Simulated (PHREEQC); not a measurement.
Solution (25 °C): 0.017 mol/kgw Pb(NO3)2, 4.2e-05 mol/kgw HNO3 and 0.049 mol/kgw Na2SO4. Closed to the air; pH follows from the charge balance.

Computed with PHREEQC (ion-association model, phreeqc.dat).

Give the saturation index SI = log(IAP/K) of Pb(OH)2 (Pb(OH)2), Anglesite (PbSO4), before anything precipitates. Which could form?

Pb(OH)2 -1.42; Anglesite +3.04. Supersaturated: Anglesite. (pH 4.75.)

A positive SI says that a solid can form, not how fast.
